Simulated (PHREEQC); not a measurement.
# Spent oxide etchant: speciation

A solution holds 84 mmol/kgw HF, 5.4 mmol/kgw H2SiF6, 25 mmol/kgw H3PO4 and 14 mmol/kgw HCl, at 86 °C. Closed to the air; pH follows from the charge balance.

All values are PHREEQC results (ion-association model, wateq4f.dat), not measurements.

### Question
Give the saturation index SI = log(IAP/K) of SiO2(a) (SiO2), Chalcedony (SiO2), before anything precipitates. Which could form?

### Answer
SiO2(a) -2.87; Chalcedony -2.20. All of them are undersaturated. (pH 1.60.)

H3PO4, which wateq4f.dat lacks, is added to it with the constant of phreeqc.dat. At this temperature some constants are extrapolated from 25 °C, and those without enthalpy data are left unchanged. SiF6-2 is the database's only silicon fluoride.

A positive SI says that a solid can form, not how fast.
